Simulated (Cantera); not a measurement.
Cantera with NASA thermochemical tables; ideal gases at 1 bar, condensed phases pure. Values are per mole of reaction as written; species without (g) are pure solids or liquids, kept so even where they would boil at 1 bar. TiC: taken at fixed stoichiometry.

TiCl2 + CCl4(g) ⇌ 3 Cl2(g) + TiC, with ΔH° = 427.1 kJ and ΔS° = 295.9 J/K at 300 K.

Problem. How far is the shortcut ΔG° ≈ ΔH°(300 K) − T·ΔS°(300 K) from the full temperature-dependent value at 373, 398, 423, 448, 473, 498, 523, 548 K?

Solution. 
| T (K) | shortcut (kJ) | full (kJ) | difference (kJ) | difference in log10 K |
|---|---|---|---|---|
| 373 | 316.8 | 316.9 | -0.1 | 0.02 |
| 398 | 309.4 | 309.6 | -0.3 | 0.03 |
| 423 | 302.0 | 302.4 | -0.4 | 0.05 |
| 448 | 294.6 | 295.1 | -0.6 | 0.07 |
| 473 | 287.2 | 287.9 | -0.8 | 0.08 |
| 498 | 279.8 | 280.7 | -1.0 | 0.10 |
| 523 | 272.4 | 273.6 | -1.2 | 0.12 |
| 548 | 265.0 | 266.5 | -1.5 | 0.14 |
The shortcut ignores the heat-capacity change of the reaction.
